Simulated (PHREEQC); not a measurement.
**Brine (model solution)**

Solution (70 °C): 3.1 mol MgCl2 per kg of water. Closed to the air; pH follows from the charge balance.

All values are PHREEQC results (Pitzer model, pitzer.dat), not measurements.

Task: Give the saturation index SI = log(IAP/K) of MgCl2_4H2O (MgCl2:4H2O), Bischofite (MgCl2:6H2O), before anything precipitates. Which could form?

Result: MgCl2_4H2O -3.97; Bischofite -2.20. All of them are undersaturated.

At this temperature some constants are extrapolated from 25 °C, and those without enthalpy data are left unchanged.
